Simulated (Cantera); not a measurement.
An adiabatic, constant-pressure homogeneous reactor starts with C2H4 : O2 : N2 = 2.1 : 2 : 7.52 (molar parts), at 1750 K and 10.0 bar.

Computed with Cantera and GRI-Mech 3.0 (53 species, 325 reactions). GRI-Mech 3.0 was tuned for natural gas; its chemistry of ethylene as a main component is partial and can be far from experiment.

One state of this run: T (K) = 2616; x C2H4 = 5.01e-7; x O2 = <1e-12; x NO = 2.31e-8; x CO = 0.254; x CH3 = 1.10e-5; x CH2 = 4.74e-7. x: mole fraction; the columns are a selection and need not sum to one.

Task: Which value of t (s) does it belong to?
A) 0.0300
B) 0.475
C) 0.00189
D) 4.75e-5

Result: B, 0.475
